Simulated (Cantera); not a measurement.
Standard-state values (1 bar) from the NASA 1993 polynomials, evaluated with Cantera. Values are per mole of reaction as written; species without (g) are pure solids or liquids, kept so even where they would boil at 1 bar. TiC, TiO: taken at fixed stoichiometry.

### Question
Between 300 and 2575 K, where is each reaction favourable under standard conditions?
- 2 TiO₂ + C = 2 TiO + CO₂(g)
- 7 CO(g) + 11 Ti = Ti₄O₇ + 7 TiC
- 3 TiO₂ + TiC = 4 TiO(g) + CO₂(g)

### Answer
- 2 TiO₂ + C = 2 TiO + CO₂(g): ΔG° is 358 kJ at 300 K and -44 kJ at 2575 K; it changes sign between 2275 and 2350 K. ΔH° is 370 kJ and ΔS° 161 J/K at 2575 K.
- 7 CO(g) + 11 Ti = Ti₄O₇ + 7 TiC: ΔG° is -3514 kJ at 300 K and -574 kJ at 2575 K; it stays negative (K > 1). ΔH° is -3773 kJ and ΔS° -1243 J/K at 2575 K.
- 3 TiO₂ + TiC = 4 TiO(g) + CO₂(g): ΔG° is 2551 kJ at 300 K and 588 kJ at 2575 K; it stays positive (K < 1). ΔH° is 2447 kJ and ΔS° 722 J/K at 2575 K.
